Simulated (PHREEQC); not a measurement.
Predominance of As at 25 °C: total As 4e-06 mol/kgw, in an inert sodium salt; pH is set by adding NaOH or an inert acid, and the ionic strength runs from 0.010 to 0.15 mol/kgw over the map. No CO2 enters from the air. The second axis is pe, inside the stability field of water, with full redox equilibrium. The run lets Arsenolite, As_native precipitate or redissolve, and no other solid.  Each point names the form that holds most of the As.

Computed with PHREEQC (ion-association model, wateq4f.dat).

Q: Which form predominates at each of these points? (1) pH 13, pe 2 (Eh 0.12 V); (2) pH 10, pe 6.5 (Eh 0.38 V); (3) pH 1, pe 15.5 (Eh 0.92 V); (4) pH 9, pe 0.5 (Eh 0.03 V); (5) pH 2, pe 5 (Eh 0.30 V); (6) pH 4, pe 2 (Eh 0.12 V).

A: (1) AsO4-3; (2) HAsO4-2; (3) H3AsO4 (aq); (4) HAsO4-2; (5) H3AsO3 (aq); (6) H3AsO3 (aq).

Phases and species missing from the database can't appear, and slow reactions may keep a real system off this map.
